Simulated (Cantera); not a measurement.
Cantera run, input and output.

```python
import numpy as np
import cantera as ct

gas = ct.Solution("gri30.yaml")


def delay(T, t_max=10):
    gas.TPX = T, 80000, {'CH3OH': 1, 'O2': 1, 'N2': 3.76}
    reactor = ct.IdealGasConstPressureReactor(gas, clone=False)
    net = ct.ReactorNet([reactor])
    net.rtol, net.atol = 1e-8, 1e-16
    while net.time < t_max:
        t_old, T_old = net.time, reactor.T
        net.step()
        if reactor.T > T + 400:  # ignition: a rise of 400 K
            return t_old + (T + 400 - T_old) / (reactor.T - T_old) * (net.time - t_old)
    return np.nan


taus = []
for T in [1350, 1425, 1500, 1575, 1650]:
    taus.append(delay(T))
    print(f"T0 = {T:6g} K   tau = {taus[-1]:.4e} s")

# d ln(tau) / d ln(k), from doubling and halving each rate constant
T, sens = 1350, []
for i in range(gas.n_reactions):
    gas.set_multiplier(2.0, i)
    up = delay(T)
    gas.set_multiplier(0.5, i)
    down = delay(T)
    gas.set_multiplier(1.0, i)
    sens.append((np.log(up / down) / np.log(4.0), gas.reaction(i).equation))
sens.sort(key=lambda x: -abs(x[0]))
print(f"sensitivities at {T} K")
for s, eq in sens[:10]:
    print(f"{s:8.3f}  {eq}")
```

It prints:

```
T0 =   1350 K   tau = 1.2257e-03 s
T0 =   1425 K   tau = 5.1129e-04 s
T0 =   1500 K   tau = 2.3949e-04 s
T0 =   1575 K   tau = 1.2384e-04 s
T0 =   1650 K   tau = 6.9493e-05 s
sensitivities at 1350 K
  -0.294  2 OH (+M) <=> H2O2 (+M)
  -0.250  CH2O + HO2 <=> H2O2 + HCO
  -0.205  CH3 + OH (+M) <=> CH3OH (+M)
  -0.152  CH2(S) + H2O (+M) <=> CH3OH (+M)
  -0.073  H + O2 <=> O + OH
  -0.069  CH3OH + OH <=> CH3O + H2O
   0.058  CH3OH + H <=> CH2OH + H2
  -0.037  CH2O + H (+M) <=> CH3O (+M)
  -0.036  CH2O + O2 <=> HCO + HO2
  -0.035  2 HO2 <=> H2O2 + O2
```

Cantera simulation using GRI-Mech 3.0 (53 species, 325 reactions); the numbers are that mechanism's predictions, not measurements. GRI-Mech 3.0 was tuned for natural gas; its chemistry of methanol as a main component is partial and can be far from experiment.
